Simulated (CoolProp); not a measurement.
Properties of CF3OCH3 (HFE-143m) along the isobar 5.3 MPa.

Values from CoolProp's reference Helmholtz-energy equation of state, Akasaka 2012.

```
T (K)          phase       Z  isothermal compressibility (1/MPa)
-----  -------------  ------  ----------------------------------
344.6         liquid  0.1939                             0.01234
349.6         liquid  0.1956                             0.01444
354.7         liquid  0.1978                             0.01721
359.7         liquid  0.2006                             0.02081
364.7         liquid  0.2042                             0.02574
369.7         liquid  0.2088                             0.03278
374.8         liquid  0.2150                             0.04377
379.8  supercritical  0.2233                             0.06175
384.8  supercritical  0.2353                             0.09577
389.8  supercritical  0.2547                              0.1724
394.9  supercritical  0.2909                              0.3510
399.9  supercritical  0.3473                              0.4991
404.9  supercritical     [?]                              0.4997
409.9  supercritical     [?]                              0.4552
415    supercritical  0.5038                                 [?]
420    supercritical  0.5407                              0.3758
```

Question: Complete the blanks.

Answer: 
- 404.9, Z: 0.4071
- 409.9, Z: 0.4592
- 415, isothermal compressibility (1/MPa): 0.4105
